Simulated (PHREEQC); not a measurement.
PHREEQC input (ion-association model, phreeqc.dat):

```
SOLUTION 1
  temp 25
  units mol/kgw
  pH 7 charge
  S(6) 0.0015
  Na 0.0015
  P 0.041
  K 0.082
END
```

Output (species under 1e-08 mol/kgw left out):

```
Initial solution 1.

-----------------------------Solution composition------------------------------

	Elements           Molality       Moles

	K                 8.200e-02   8.200e-02
	Na                1.500e-03   1.500e-03
	P                 4.100e-02   4.100e-02
	S(6)              1.500e-03   1.500e-03

----------------------------Description of solution----------------------------

                                       pH  =   8.259      Charge balance
                                       pe  =   4.000
    Specific Conductance (µS/cm,  25°C)  = 7700
                        Density (g/cm³)  =   1.00315
                               Volume (L)  =   1.00416
                        Activity of water  =   0.998
                 Ionic strength (mol/kgw)  =   1.200e-01
                       Mass of water (kg)  =   1.000e+00
                 Total alkalinity (eq/kg)  =   3.950e-02
                       Temperature (°C)  =  25.00
                  Electrical balance (eq)  =   8.796e-13
 Percent error, 100*(Cat-|An|)/(Cat+|An|)  =   0.00
                               Iterations  =  11
                                  Total H  = 1.110549e+02
                                  Total O  = 5.567622e+01

----------------------------Distribution of species----------------------------

                                               Log       Log       Log    mole V
   Species          Molality    Activity  Molality  Activity     Gamma  cm³/mol

   OH-             2.451e-06   1.832e-06    -5.611    -5.737    -0.126     -3.68
   H2O             5.551e+01   9.979e-01     1.744    -0.001     0.000     18.07
K             8.200e-02
   K+              7.977e-02   5.988e-02    -1.098    -1.223    -0.125      9.26
   KHPO4-          1.994e-03   1.550e-03    -2.700    -2.810    -0.109     38.54
   KSO4-           2.388e-04   1.856e-04    -3.622    -3.731    -0.109     34.40
Na            1.500e-03
   Na+             1.459e-03   1.131e-03    -2.836    -2.947    -0.111     -1.05
   NaHPO4-         3.764e-05   2.926e-05    -4.424    -4.534    -0.109     42.13
   NaSO4-          3.215e-06   2.499e-06    -5.493    -5.602    -0.109     16.59
P             4.100e-02
   HPO4-2          3.744e-02   1.327e-02    -1.427    -1.877    -0.450      7.90
   KHPO4-          1.994e-03   1.550e-03    -2.700    -2.810    -0.109     38.54
   H2PO4-          1.516e-03   1.178e-03    -2.819    -2.929    -0.109     33.64
   NaHPO4-         3.764e-05   2.926e-05    -4.424    -4.534    -0.109     42.13
   PO4-3           1.344e-05   1.086e-06    -4.872    -5.964    -1.093    -20.69
S(6)          1.500e-03
   SO4-2           1.258e-03   4.411e-04    -2.900    -3.355    -0.455     15.70
   KSO4-           2.388e-04   1.856e-04    -3.622    -3.731    -0.109     34.40
   NaSO4-          3.215e-06   2.499e-06    -5.493    -5.602    -0.109     16.59

------------------------------Saturation indices-------------------------------

  Phase               SI** log IAP   log K(298 K,   1 atm)

  H2(g)           -24.57    -27.67   -3.10  H2
  H2O(g)           -1.50     -0.00    1.50  H2O
  O2(g)           -34.15    -37.05   -2.89  O2

**For a gas, SI = log10(fugacity). Fugacity = pressure * phi / 1 atm.
  For ideal gases, phi = 1.
```

Precipitation was switched off in this run. Rows of some solids may be left out of the saturation table. The pe isn't typed and stays at its default of 4, so the indices of metals, sulfur and redox gases mean little.
